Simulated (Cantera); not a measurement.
Input (Python, Cantera) and output of one run.

```python
import numpy as np
import cantera as ct

gas_names = [...]  # 151 gases of nasa_gas.yaml made of C, H, N, O, Si
cond_names = """
    C(gr) C6H6(L) C7H8(L) C8H18(L),n-octa H2O(s) H2O(L) Si(cr) Si(L) SiC(b) SiO2(Lqz) SiO2(hqz) SiO2(L)
    Si2N2O(s) Si3N4(a)
""".split()


# ... load() reads the species with a 1 bar reference pressure and builds the phases ...
atoms = {
    'Si3N4': {'Si': 3, 'N': 4},
    'CO2': {'C': 1, 'O': 2},
    'H2': {'H': 2},
}
top_T = {'C(gr)': 4500, 'SiC(b)': 3050, 'Si2N2O(s)': 2100, 'Si3N4(a)': 2400}  # K; cautious upper limits of use, not melting points


# ... equilibrate(T, P, feed) seeds the gas with the atoms and calls Mixture.equilibrate('TP', solver="vcs", rtol=1e-11, max_steps=5000) ...
results = []
P = 66000  # Pa
for T in [1300, 1400, 1500, 1600, 1700, 1800, 1900, 2000, 2100]:
    for m in [0.016, 0.029, 0.05, 0.089, 0.16, 0.28, 0.49]:
        feed = {'Si3N4': 1, 'CO2': m, 'H2': 2.5}  # mol
        mix = equilibrate(T, P, feed)
        results.append((T, P, feed, dict(zip(mix.species_names, mix.species_moles))))

for T, P, feed, n in results:
    print(f"{T:7g} {feed['CO2']:10.4g}  " + (" + ".join(c for c in cond_names if n.get(c, 0) > 1e-12) or "gas only"))
```

Result:

```
   1300      0.016  C(gr) + SiC(b) + Si2N2O(s) + Si3N4(a)
   1300      0.029  C(gr) + Si2N2O(s) + Si3N4(a)
   1300       0.05  C(gr) + Si2N2O(s) + Si3N4(a)
   1300      0.089  C(gr) + Si2N2O(s) + Si3N4(a)
   1300       0.16  C(gr) + Si2N2O(s) + Si3N4(a)
   1300       0.28  C(gr) + Si2N2O(s) + Si3N4(a)
   1300       0.49  C(gr) + Si2N2O(s) + Si3N4(a)
   1400      0.016  SiC(b) + Si2N2O(s) + Si3N4(a)
   1400      0.029  SiC(b) + Si2N2O(s) + Si3N4(a)
   1400       0.05  SiC(b) + Si2N2O(s) + Si3N4(a)
   1400      0.089  C(gr) + SiC(b) + Si2N2O(s) + Si3N4(a)
   1400       0.16  C(gr) + Si2N2O(s) + Si3N4(a)
   1400       0.28  C(gr) + Si2N2O(s) + Si3N4(a)
   1400       0.49  C(gr) + Si2N2O(s) + Si3N4(a)
   1500      0.016  SiC(b) + Si2N2O(s) + Si3N4(a)
   1500      0.029  SiC(b) + Si2N2O(s) + Si3N4(a)
   1500       0.05  SiC(b) + Si2N2O(s) + Si3N4(a)
   1500      0.089  SiC(b) + Si2N2O(s) + Si3N4(a)
   1500       0.16  SiC(b) + Si2N2O(s) + Si3N4(a)
   1500       0.28  C(gr) + SiC(b) + Si2N2O(s) + Si3N4(a)
   1500       0.49  C(gr) + Si2N2O(s) + Si3N4(a)
   1600      0.016  SiC(b) + Si2N2O(s) + Si3N4(a)
   1600      0.029  SiC(b) + Si2N2O(s) + Si3N4(a)
   1600       0.05  SiC(b) + Si2N2O(s) + Si3N4(a)
   1600      0.089  SiC(b) + Si2N2O(s) + Si3N4(a)
   1600       0.16  SiC(b) + Si2N2O(s) + Si3N4(a)
   1600       0.28  SiC(b) + Si2N2O(s) + Si3N4(a)
   1600       0.49  SiC(b) + Si2N2O(s) + Si3N4(a)
   1700      0.016  SiC(b) + Si2N2O(s) + Si3N4(a)
   1700      0.029  SiC(b) + Si2N2O(s) + Si3N4(a)
   1700       0.05  SiC(b) + Si2N2O(s) + Si3N4(a)
   1700      0.089  SiC(b) + Si2N2O(s) + Si3N4(a)
   1700       0.16  SiC(b) + Si2N2O(s) + Si3N4(a)
   1700       0.28  SiC(b) + Si2N2O(s) + Si3N4(a)
   1700       0.49  SiC(b) + Si2N2O(s) + Si3N4(a)
   1800      0.016  Si(L) + SiC(b) + Si2N2O(s) + Si3N4(a)
   1800      0.029  SiC(b) + Si2N2O(s) + Si3N4(a)
   1800       0.05  SiC(b) + Si2N2O(s) + Si3N4(a)
   1800      0.089  SiC(b) + Si2N2O(s) + Si3N4(a)
   1800       0.16  SiC(b) + Si2N2O(s) + Si3N4(a)
   1800       0.28  SiC(b) + Si2N2O(s) + Si3N4(a)
   1800       0.49  SiC(b) + Si2N2O(s) + Si3N4(a)
   1900      0.016  Si(L) + SiC(b) + Si2N2O(s) + Si3N4(a)
   1900      0.029  Si(L) + SiC(b) + Si2N2O(s) + Si3N4(a)
   1900       0.05  Si(L) + SiC(b) + Si2N2O(s) + Si3N4(a)
   1900      0.089  Si(L) + SiC(b) + Si2N2O(s) + Si3N4(a)
   1900       0.16  SiC(b) + Si2N2O(s) + Si3N4(a)
   1900       0.28  SiC(b) + Si2N2O(s) + Si3N4(a)
   1900       0.49  SiC(b) + Si2N2O(s) + Si3N4(a)
   2000      0.016  Si(L) + SiC(b) + Si3N4(a)
   2000      0.029  Si(L) + SiC(b) + Si2N2O(s) + Si3N4(a)
   2000       0.05  Si(L) + SiC(b) + Si2N2O(s) + Si3N4(a)
   2000      0.089  Si(L) + SiC(b) + Si2N2O(s) + Si3N4(a)
   2000       0.16  Si(L) + SiC(b) + Si2N2O(s) + Si3N4(a)
   2000       0.28  Si(L) + SiC(b) + Si2N2O(s) + Si3N4(a)
   2000       0.49  Si(L) + SiC(b) + Si2N2O(s) + Si3N4(a)
   2100      0.016  Si(L) + SiC(b)
   2100      0.029  Si(L) + SiC(b)
   2100       0.05  Si(L) + SiC(b)
   2100      0.089  Si(L) + SiC(b)
   2100       0.16  Si(L) + SiC(b)
   2100       0.28  Si(L) + SiC(b) + Si2N2O(s)
   2100       0.49  Si(L) + SiC(b) + Si2N2O(s)
```

Cantera equilibrium calculation (NASA polynomials, part measured and part estimated; ideal gas, pure solids and liquids). Mutual solubility and eutectic melting of coexisting phases are not modelled.
